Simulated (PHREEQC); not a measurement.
Part of a PHREEQC output (ion-association model, phreeqc.dat) (species under 1e-09 mol/kgw left out):

```
Initial solution 1.

-----------------------------Solution composition------------------------------

	Elements           Molality       Moles

	F                 1.557e-01   1.557e-01
	N(-3)             1.400e-02   1.400e-02
	Si                2.800e-04   2.800e-04

----------------------------Description of solution----------------------------

                                       pH  =   2.164      Charge balance
                                       pe  =   4.000
    Specific Conductance (µS/cm,  25°C)  = 4102
                        Density (g/cm³)  =   0.99843
                               Volume (L)  =   1.00494
                        Activity of water  =   0.997
                 Ionic strength (mol/kgw)  =   2.202e-02
                       Mass of water (kg)  =   1.000e+00
                 Total alkalinity (eq/kg)  =  -1.417e-01
                       Temperature (°C)  =  25.00
                  Electrical balance (eq)  =  -4.337e-19
 Percent error, 100*(Cat-|An|)/(Cat+|An|)  =  -0.00
                               Iterations  =  22
                                  Total H  = 1.112090e+02
                                  Total O  = 5.550622e+01

----------------------------Distribution of species----------------------------

                                               Log       Log       Log    mole V
   Species          Molality    Activity  Molality  Activity     Gamma  cm³/mol

   H+              7.741e-03   6.858e-03    -2.111    -2.164    -0.053      0.00
   H2O             5.551e+01   9.971e-01     1.744    -0.001     0.000     18.07
F             1.557e-01
   HF              1.259e-01   1.266e-01    -0.900    -0.898     0.002     12.50
   F-              1.428e-02   1.231e-02    -1.845    -1.910    -0.065     -1.21
   HF2-            6.901e-03   5.975e-03    -2.161    -2.224    -0.063     22.17
   SiF6-2          2.800e-04   1.599e-04    -3.553    -3.796    -0.243     43.01
N(-3)         1.400e-02
   NH4+            1.400e-02   1.199e-02    -1.854    -1.921    -0.067     18.06
Si            2.800e-04
   SiF6-2          2.800e-04   1.599e-04    -3.553    -3.796    -0.243     43.01

------------------------------Saturation indices-------------------------------

  Phase               SI** log IAP   log K(298 K,   1 atm)

  Chalcedony      -10.31    -13.86   -3.55  SiO2
  H2(g)           -12.38    -15.48   -3.10  H2
  H2O(g)           -1.50     -0.00    1.50  H2O
  NH3(g)          -10.80     -9.00    1.80  NH3
  O2(g)           -58.53    -61.43   -2.89  O2
  Quartz           -9.88    -13.86   -3.98  SiO2
  SiO2(a)         -11.15    -13.86   -2.71  SiO2

**For a gas, SI = log10(fugacity). Fugacity = pressure * phi / 1 atm.
  For ideal gases, phi = 1.
```

Q: What share of the F does its main species hold, and what mean charge does dissolved F carry?

A: HF holds 81 % of the F; over all its species the charge per F is -0.14.

Precipitation was switched off in this run. SiF6-2 is the database's only silicon fluoride. Rows of some solids may be left out of the saturation table. The pe isn't typed and stays at its default of 4, so the indices of metals, sulfur and redox gases mean little. The printed conductance leaves out ions that have no diffusion coefficient in the database.
